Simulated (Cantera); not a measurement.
Cantera with NASA thermochemical tables; ideal gases at 1 bar, condensed phases pure. Values are per mole of reaction as written; species without (g) are pure solids or liquids, kept so even where they would boil at 1 bar.

O(g) + PbCl₂ = Cl₂(g) + PbO(g)

| T (K) | ΔH° (kJ) | ΔS° (J/K) | ΔG° (kJ) | log10 K | condensed phases |
|---|---|---|---|---|---|
| 300 | 180.5 | 165.9 | 130.7 | -22.76 | PbCl₂(s) |
| 848 | 138.1 | 100.3 | 53.0 | -3.26 | PbCl₂(l) |
| 898 | 135.1 | 97.0 | 48.1 | -2.80 | PbCl₂(l) |
| 948 | ___ | ___ | ___ | ___ | PbCl₂(l) |
| 998 | 129.3 | 90.8 | 38.7 | -2.02 | PbCl₂(l) |
| 1048 | 126.4 | 88.0 | 34.2 | -1.70 | PbCl₂(l) |
| 1098 | 123.5 | 85.3 | 29.9 | -1.42 | PbCl₂(l) |
| 1148 | 120.7 | 82.7 | 25.7 | -1.17 | PbCl₂(l) |
| 1198 | ___ | ___ | ___ | ___ | PbCl₂(l) |
| 1248 | 114.9 | 77.9 | 17.6 | -0.74 | PbCl₂(l) |

Problem. Fill in the missing entries.

Solution. 
- 948, ΔH° (kJ): 132.2
- 948, ΔS° (J/K): 93.8
- 948, ΔG° (kJ): 43.3
- 948, log10 K: -2.39
- 1198, ΔH° (kJ): 117.8
- 1198, ΔS° (J/K): 80.3
- 1198, ΔG° (kJ): 21.6
- 1198, log10 K: -0.94
